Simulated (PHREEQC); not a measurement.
PHREEQC input (ion-association model, phreeqc.dat):

```
SOLUTION 1
  temp 25
  units mol/kgw
  pH 7 charge
  S(6) 0.048
  Zn 0.268
  Cl 0.466
  F 3.1e-05
  Na 0.026031
END
```

Output (species under 1e-10 mol/kgw left out):

```
Initial solution 1.

-----------------------------Solution composition------------------------------

	Elements           Molality       Moles

	Cl                4.660e-01   4.660e-01
	F                 3.100e-05   3.100e-05
	Na                2.603e-02   2.603e-02
	S(6)              4.800e-02   4.800e-02
	Zn                2.680e-01   2.680e-01

----------------------------Description of solution----------------------------

                                       pH  =   4.872      Charge balance
                                       pe  =   4.000
    Specific Conductance (µS/cm,  25°C)  = 32536
                        Density (g/cm³)  =   1.03214
                               Volume (L)  =   1.00689
                        Activity of water  =   0.988
                 Ionic strength (mol/kgw)  =   6.594e-01
                       Mass of water (kg)  =   1.000e+00
                 Total alkalinity (eq/kg)  =   3.109e-13
                       Temperature (°C)  =  25.00
                  Electrical balance (eq)  =   6.824e-11
 Percent error, 100*(Cat-|An|)/(Cat+|An|)  =   0.00
                               Iterations  =   7
                                  Total H  = 1.110125e+02
                                  Total O  = 5.569824e+01

----------------------------Distribution of species----------------------------

                                               Log       Log       Log    mole V
   Species          Molality    Activity  Molality  Activity     Gamma  cm³/mol

   H+              1.776e-05   1.342e-05    -4.751    -4.872    -0.122      0.00
   OH-             1.220e-09   7.453e-10    -8.913    -9.128    -0.214     -2.65
   H2O             5.551e+01   9.879e-01     1.744    -0.005     0.000     18.07
Cl            4.660e-01
   Cl-             4.003e-01   2.530e-01    -0.398    -0.597    -0.199     18.78
   ZnCl+           4.017e-02   2.532e-02    -1.396    -1.596    -0.200    -15.90
   ZnCl2           5.764e-03   6.709e-03    -2.239    -2.173     0.066    102.03
   ZnCl3-          3.021e-03   1.905e-03    -2.520    -2.720    -0.200     12.60
   ZnCl4-2         1.238e-03   2.415e-04    -2.907    -3.617    -0.710    150.24
   ZnOHCl          1.971e-05   2.294e-05    -4.705    -4.639     0.066     (0)
F             3.100e-05
   F-              2.143e-05   1.309e-05    -4.669    -4.883    -0.214     -0.58
   ZnF+            9.224e-06   6.874e-06    -5.035    -5.163    -0.128     (0)
   HF              2.262e-07   2.633e-07    -6.645    -6.580     0.066     12.50
   NaF             1.188e-07   1.382e-07    -6.925    -6.859     0.066      7.26
Na            2.603e-02
   Na+             2.558e-02   1.835e-02    -1.592    -1.736    -0.144     -0.51
   NaSO4-          4.474e-04   3.027e-04    -3.349    -3.519    -0.170     21.12
   NaF             1.188e-07   1.382e-07    -6.925    -6.859     0.066      7.26
S(6)          4.800e-02
   ZnSO4           2.465e-02   2.869e-02    -1.608    -1.542     0.066     21.71
   SO4-2           1.793e-02   3.291e-03    -1.746    -2.483    -0.736     17.46
   Zn(SO4)2-2      2.487e-03   7.673e-04    -2.604    -3.115    -0.511     -5.29
   NaSO4-          4.474e-04   3.027e-04    -3.349    -3.519    -0.170     21.12
   HSO4-           5.759e-06   4.292e-06    -5.240    -5.367    -0.128     40.96
Zn            2.680e-01
   Zn+2            1.906e-01   3.718e-02    -0.720    -1.430    -0.710    -24.11
   ZnCl+           4.017e-02   2.532e-02    -1.396    -1.596    -0.200    -15.90
   ZnSO4           2.465e-02   2.869e-02    -1.608    -1.542     0.066     21.71
   ZnCl2           5.764e-03   6.709e-03    -2.239    -2.173     0.066    102.03
   ZnCl3-          3.021e-03   1.905e-03    -2.520    -2.720    -0.200     12.60
   Zn(SO4)2-2      2.487e-03   7.673e-04    -2.604    -3.115    -0.511     -5.29
   ZnCl4-2         1.238e-03   2.415e-04    -2.907    -3.617    -0.710    150.24
   ZnOHCl          1.971e-05   2.294e-05    -4.705    -4.639     0.066     (0)
   ZnF+            9.224e-06   6.874e-06    -5.035    -5.163    -0.128     (0)
   ZnOH+           4.028e-06   3.002e-06    -5.395    -5.523    -0.128     (0)
   Zn(OH)2         2.181e-09   2.538e-09    -8.661    -8.595     0.066     (0)

------------------------------Saturation indices-------------------------------

  Phase               SI** log IAP   log K(298 K,   1 atm)

  H2(g)           -17.79    -20.89   -3.10  H2
  H2O(g)           -1.51     -0.01    1.50  H2O
  Halite           -3.90     -2.33    1.57  NaCl
  O2(g)           -47.71    -50.60   -2.89  O2
  Zn(OH)2(e)       -3.20      8.30   11.50  Zn(OH)2

**For a gas, SI = log10(fugacity). Fugacity = pressure * phi / 1 atm.
  For ideal gases, phi = 1.
```

Precipitation was switched off in this run. Complexes and solids missing from the database can't appear. Rows of some solids may be left out of the saturation table. The pe isn't typed and stays at its default of 4, so the indices of metals, sulfur and redox gases mean little. The printed conductance leaves out ions that have no diffusion coefficient in the database.
